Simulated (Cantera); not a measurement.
Standard-state values (1 bar) from the NASA 1993 polynomials, evaluated with Cantera. Values are per mole of reaction as written; species without (g) are pure solids or liquids, kept so even where they would boil at 1 bar.

Q: Between 300 and 773 K, where is each reaction favourable under standard conditions?
- N₂(g) + 4 H₂(g) + 2 KCl = 2 NH₄Cl + 2 K(g)
- K + HCl(g) = KCl(g) + H(g)

A: 
- N₂(g) + 4 H₂(g) + 2 KCl = 2 NH₄Cl + 2 K(g): ΔG° is 533 kJ at 300 K and 706 kJ at 773 K; it stays positive (K < 1). ΔH° is 425 kJ and ΔS° -365 J/K at 773 K.
- K + HCl(g) = KCl(g) + H(g): ΔG° is 65 kJ at 300 K and 20 kJ at 773 K; it stays positive (K < 1). ΔH° is 92 kJ and ΔS° 93 J/K at 773 K.
